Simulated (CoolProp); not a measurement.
A single-stage vapour-compression cycle with the fluid: evaporating at 310.15 K (dew point), condensing at 356.15 K (bubble point), superheat 8 K, subcooling 5 K, compressor efficiency 0.75, no pressure losses. The same conditions are run with several fluids, on thermodynamics alone (safety and materials aside).

Computed with CoolProp (reference Helmholtz-energy equation of state of each fluid (R114: Platzer 1990; R1234ze(E): Thol 2016; R141b: Lemmon 2006; cyclopropane: Polt 1992; chlorine: Thol 2021; isohexane: Lemmon 2006)). The equations of Platzer and Polt are older, rougher fits.

### Question
Rank R114, R1234ze(E), R141b, cyclopropane, chlorine, isohexane by cooling COP, highest first.

### Answer
R141b (4.43), isohexane (4.27), chlorine (4.09), cyclopropane (4.00), R114 (3.97), R1234ze(E) (3.65)

| fluid | pressure ratio | discharge temperature (K) | refrigerating effect (kJ/kg) | volumetric capacity (kJ/m³) |
|---|---|---|---|---|
| R114 | 3.21 | 358.5 | 85.9 | 1880 |
| R1234ze(E) | 3.03 | 367.3 | 103 | 3670 |
| R141b | 3.78 | 372.7 | 177 | 981 |
| cyclopropane | 2.71 | 380.8 | 293 | 5380 |
| chlorine | 2.70 | 427.3 | 199 | 6430 |
| isohexane | 4.38 | 356.2 | 255 | 386 |

The compression ends wet for: isohexane.
